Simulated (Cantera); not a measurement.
A perfectly stirred reactor is fed with 2.81 % C2H4, 0.204 % O2, 97.0 % N2, equivalence ratio 41, at 1.70 bar; it is held at 1123 K, and followed from long to short residence time.

Computed with Cantera and GRI-Mech 3.0 (53 species, 325 reactions). GRI-Mech 3.0 was tuned for natural gas; its chemistry of ethylene as a main component is partial and can be far from experiment. GRI-Mech 3.0 stops at C3 and has no aromatics, soot or wall deposition, so with more carbon than oxygen in the feed, carbon stays in small species such as C2H2 where larger ones or solid carbon would form.

One state of this run: x C2H4 = 0.0255; x O2 = 0.000722; x H2 = 0.00163; x CO = 0.00156; x H = 1.62e-6. x: mole fraction; the columns are a selection and need not sum to one.

Q: Which value of τ (s) does it belong to?
(A) 0.20
(B) 0.0056
(C) 0.034
(D) 0.50

A: B, 0.0056
